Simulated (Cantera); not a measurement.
A Cantera script and its output.

```python
import numpy as np
import cantera as ct

gas = ct.Solution("gri30.yaml")
gas.TPX = 1575, 820000, {'C2H4': 1, 'O2': 5.45, 'N2': 20.5}
reactor = ct.IdealGasReactor(gas, energy="on", clone=False)
net = ct.ReactorNet([reactor])
net.rtol, net.atol = 1e-08, 1e-16
show = ['C2H4', 'O2', 'NO', 'HCO', 'C2H6', 'N2O', 'CH3']
times = np.geomspace(2e-06, 2, 14)

steps = ct.SolutionArray(gas, extra=["t"])
rows = []
print(f"{'t/s':>10s}{'T/K':>9s}{'P/Pa':>11s}" + "".join(f"{s:>11s}" for s in show))
for t in times:
    while net.time < t:
        t_next = net.step()
        steps.append(gas.state, t=t_next)
    rows.append([np.interp(t, steps.t, y) for y in (steps.T, steps.P, *steps(*show).X.T)])
    print(f"{t:10.3e}{rows[-1][0]:9.1f}{rows[-1][1]:11.4g}" + "".join(f"{x:11.3e}" for x in rows[-1][2:]))
rate = np.gradient(steps.T, steps.t)
print("integrator steps:", len(steps.t))
if steps.T.max() > steps.T[0] + 200:
    print(f"time of steepest temperature rise: {steps.t[rate.argmax()]:.4e} s")
gas.TPX = 1575, 820000, {'C2H4': 1, 'O2': 5.45, 'N2': 20.5}
gas.equilibrate("UV")
print(f"equilibrium (UV): T = {gas.T:.1f} K  " + "  ".join(f"{s} {gas[s].X[0]:.3e}" for s in show))
```

Output:

```
       t/s      T/K       P/Pa       C2H4         O2         NO        HCO       C2H6        N2O        CH3
 2.000e-06   1575.0    8.2e+05  3.708e-02  2.022e-01  9.331e-14  1.132e-07  8.885e-10  3.406e-11  4.654e-06
 5.789e-06   2510.2  1.358e+06  8.095e-15  9.995e-02  4.330e-05  2.121e-07  1.376e-19  3.011e-06  4.795e-10
 1.675e-05   2899.7  1.532e+06  1.365e-24  8.948e-02  1.580e-03  1.981e-08  7.810e-31  4.801e-06  1.781e-15
 4.849e-05   2894.3  1.528e+06  1.003e-24  8.745e-02  5.780e-03  1.882e-08  6.339e-31  4.793e-06  1.651e-15
 1.403e-04   2880.2   1.52e+06  8.803e-25  8.354e-02  1.399e-02  1.755e-08  5.644e-31  4.848e-06  1.500e-15
 4.062e-04   2866.0  1.512e+06  7.699e-25  7.969e-02  2.207e-02  1.635e-08  5.011e-31  5.001e-06  1.359e-15
 1.176e-03   2862.9   1.51e+06  7.470e-25  7.884e-02  2.385e-02  1.610e-08  4.878e-31  5.046e-06  1.330e-15
 3.403e-03   2862.9   1.51e+06  7.468e-25  7.883e-02  2.387e-02  1.609e-08  4.877e-31  5.047e-06  1.329e-15
 9.848e-03   2862.9   1.51e+06  7.468e-25  7.883e-02  2.387e-02  1.609e-08  4.877e-31  5.047e-06  1.329e-15
 2.850e-02   2862.9   1.51e+06  7.468e-25  7.883e-02  2.387e-02  1.609e-08  4.877e-31  5.047e-06  1.329e-15
 8.249e-02   2862.9   1.51e+06  7.468e-25  7.883e-02  2.387e-02  1.609e-08  4.877e-31  5.047e-06  1.329e-15
 2.388e-01   2862.9   1.51e+06  7.468e-25  7.883e-02  2.387e-02  1.609e-08  4.877e-31  5.047e-06  1.329e-15
 6.910e-01   2862.9   1.51e+06  7.468e-25  7.883e-02  2.387e-02  1.609e-08  4.877e-31  5.047e-06  1.329e-15
 2.000e+00   2862.9   1.51e+06  7.468e-25  7.883e-02  2.387e-02  1.609e-08  4.877e-31  5.047e-06  1.329e-15
integrator steps: 1651
time of steepest temperature rise: 4.8888e-06 s
equilibrium (UV): T = 2862.9 K  C2H4 9.095e-25  O2 7.883e-02  NO 2.387e-02  HCO 1.609e-08  C2H6 9.378e-31  N2O 5.047e-06  CH3 1.885e-15
```

Model: GRI-Mech 3.0 (53 species, 325 reactions), integrated in Cantera. GRI-Mech 3.0 was tuned for natural gas; its chemistry of ethylene as a main component is partial and can be far from experiment.
